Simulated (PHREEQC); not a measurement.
Part of a PHREEQC output (ion-association model, wateq4f.dat) (species under 1e-09 mol/kgw left out):

```
Initial solution 1.

-----------------------------Solution composition------------------------------

	Elements           Molality       Moles

	Ca                2.600e-02   2.600e-02
	Cl                3.220e-01   3.220e-01
	Cu(2)             1.600e-01   1.600e-01
	S(6)              1.600e-01   1.600e-01

----------------------------Description of solution----------------------------

                                       pH  =   0.899      Charge balance
                                       pe  =   4.000
                        Activity of water  =   0.987
                 Ionic strength (mol/kgw)  =   6.108e-01
                       Mass of water (kg)  =   1.000e+00
                 Total alkalinity (eq/kg)  =  -2.700e-01
                       Temperature (°C)  =  25.00
                  Electrical balance (eq)  =  -4.649e-16
 Percent error, 100*(Cat-|An|)/(Cat+|An|)  =  -0.00
                               Iterations  =  11
                                  Total H  = 1.112824e+02
                                  Total O  = 5.614622e+01

----------------------------Distribution of species----------------------------

                                               Log       Log       Log    mole V
   Species          Molality    Activity  Molality  Activity     Gamma  cm³/mol

   H+              1.666e-01   1.262e-01    -0.778    -0.899    -0.120      0.00
   H2O             5.551e+01   9.868e-01     1.744    -0.006     0.000     18.07
Ca            2.600e-02
   Ca+2            1.739e-02   4.394e-03    -1.760    -2.357    -0.597     (0)
   CaHSO4+         4.603e-03   3.410e-03    -2.337    -2.467    -0.130     (0)
   CaSO4           4.006e-03   4.611e-03    -2.397    -2.336     0.061     (0)
Cl            3.220e-01
   Cl-             2.985e-01   1.880e-01    -0.525    -0.726    -0.201     (0)
   CuCl+           2.116e-02   1.346e-02    -1.674    -1.871    -0.197     (0)
   CuCl2           1.180e-03   1.359e-03    -2.928    -2.867     0.061     (0)
   CuCl3-          1.425e-06   9.061e-07    -5.846    -6.043    -0.197     (0)
   CuCl4-2         4.261e-09   8.537e-10    -8.371    -9.069    -0.698     (0)
Cu(2)         1.600e-01
   Cu+2            1.128e-01   2.660e-02    -0.948    -1.575    -0.628     (0)
   CuSO4           2.481e-02   2.856e-02    -1.605    -1.544     0.061     (0)
   CuCl+           2.116e-02   1.346e-02    -1.674    -1.871    -0.197     (0)
   CuCl2           1.180e-03   1.359e-03    -2.928    -2.867     0.061     (0)
   CuCl3-          1.425e-06   9.061e-07    -5.846    -6.043    -0.197     (0)
   CuCl4-2         4.261e-09   8.537e-10    -8.371    -9.069    -0.698     (0)
   CuOH+           3.270e-09   2.079e-09    -8.486    -8.682    -0.197     (0)
S(6)          1.600e-01
   HSO4-           9.881e-02   6.455e-02    -1.005    -1.190    -0.185     (0)
   SO4-2           2.777e-02   5.259e-03    -1.556    -2.279    -0.723     (0)
   CuSO4           2.481e-02   2.856e-02    -1.605    -1.544     0.061     (0)
   CaHSO4+         4.603e-03   3.410e-03    -2.337    -2.467    -0.130     (0)
   CaSO4           4.006e-03   4.611e-03    -2.397    -2.336     0.061     (0)

------------------------------Saturation indices-------------------------------

  Phase               SI** log IAP   log K(298 K,   1 atm)

  Antlerite       -11.72     -3.43    8.29  Cu3(OH)4SO4
  Atacamite        -8.54     -1.20    7.34  Cu2(OH)3Cl
  Brochantite     -18.56     -3.22   15.34  Cu4(OH)6SO4
  Chalcanthite     -1.24     -3.88   -2.64  CuSO4:5H2O
  Cu(OH)2          -8.43      0.21    8.64  Cu(OH)2
  CuOCuSO4        -15.17     -3.64   11.53  CuO:CuSO4
  CuSO4            -6.86     -3.85    3.01  CuSO4
  Gypsum           -0.07     -4.65   -4.58  CaSO4:2H2O
  H2(g)            -9.80    -12.95   -3.15  H2
  H2O(g)           -1.52     -0.01    1.51  H2O
  Langite         -20.02     -3.23   16.79  Cu4(OH)6SO4:H2O
  Melanothallite   -6.76     -3.03    3.73  CuCl2
  O2(g)           -63.60    -66.50   -2.89  O2
  Portlandite     -23.37     -0.57   22.80  Ca(OH)2
  Tenorite         -7.40      0.22    7.62  CuO

**For a gas, SI = log10(fugacity). Fugacity = pressure * phi / 1 atm.
  For ideal gases, phi = 1.
```

Task: What share of the Cu does its main species hold, and what mean charge does dissolved Cu carry?

Result: Cu+2 holds 71 % of the Cu; over all its species the charge per Cu is 1.54.

This is a speciation only: nothing precipitates in the calculation. Species that the database lacks are ignored. Rows of some solids may be left out of the saturation table. The pe isn't typed and stays at its default of 4, so the indices of metals, sulfur and redox gases mean little.
